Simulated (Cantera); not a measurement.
Cantera run:

```python
import numpy as np
import cantera as ct

gas_names = """
    O2 H2O
""".split()
cond_names = """
    Fe(d) FeO(L) Fe2O3(s) Fe3O4(s)
""".split()


# ... load() reads the species with a 1 bar reference pressure and builds the phases ...
species = {s.name: s for s in load("nasa_gas.yaml", gas_names) + load("nasa_condensed.yaml", cond_names)}
T = 1675
g = {n: (s.thermo.h(T) - T * s.thermo.s(T)) / (ct.gas_constant * T * np.log(10)) for n, s in species.items()}
valid = cond_names  # the entries whose range holds T


def stable(la, lb):
    # potentials (over RT ln 10) of the two non-metals from log10 p(O2) and log10 p(H2O) in bar
    mu = {}
    mu["O"] = (g["O2"] + la) / 2
    mu["H"] = (g["H2O"] + lb - 1 * mu["O"]) / 2
    cost = {}
    for n in valid:
        c = species[n].composition
        cost[n] = (g[n] - sum(c.get(e, 0) * m for e, m in mu.items())) / c["Fe"]
    return min(cost, key=cost.get)


results = []
for lb in [0, -1.1, -2.2, -3.3, -4.4, -5.5, -6.6, -7.7, -8.8, -9.9, -11]:
    row = [stable(la, lb) for la in [-16, -15.1, -14.1, -13.2, -12.2, -11.3, -10.4, -9.4, -8.5, -7.5, -6.6, -5.6, -4.7, -3.8, -2.8, -1.9, -0.9, 0]]
    results.append(row)
    print(f"{lb:6.1f}  " + " ".join(f"{valid.index(n):x}" for n in row))
print("key: " + ", ".join(f"{i:x} {n}" for i, n in enumerate(valid)))
```

Result:

```
   0.0  0 0 0 0 0 0 0 1 1 1 1 3 3 3 3 3 3 2
  -1.1  0 0 0 0 0 0 0 1 1 1 1 3 3 3 3 3 3 2
  -2.2  0 0 0 0 0 0 0 1 1 1 1 3 3 3 3 3 3 2
  -3.3  0 0 0 0 0 0 0 1 1 1 1 3 3 3 3 3 3 2
  -4.4  0 0 0 0 0 0 0 1 1 1 1 3 3 3 3 3 3 2
  -5.5  0 0 0 0 0 0 0 1 1 1 1 3 3 3 3 3 3 2
  -6.6  0 0 0 0 0 0 0 1 1 1 1 3 3 3 3 3 3 2
  -7.7  0 0 0 0 0 0 0 1 1 1 1 3 3 3 3 3 3 2
  -8.8  0 0 0 0 0 0 0 1 1 1 1 3 3 3 3 3 3 2
  -9.9  0 0 0 0 0 0 0 1 1 1 1 3 3 3 3 3 3 2
 -11.0  0 0 0 0 0 0 0 1 1 1 1 3 3 3 3 3 3 2
key: 0 Fe(d), 1 FeO(L), 2 Fe2O3(s), 3 Fe3O4(s)
```

Source: NASA polynomial tables (part measured, part estimated), evaluated in Cantera. FeO: taken at fixed stoichiometry. Part of the grid cannot be reached: there another gas would pass 10 bar, or a non-metal would condense.
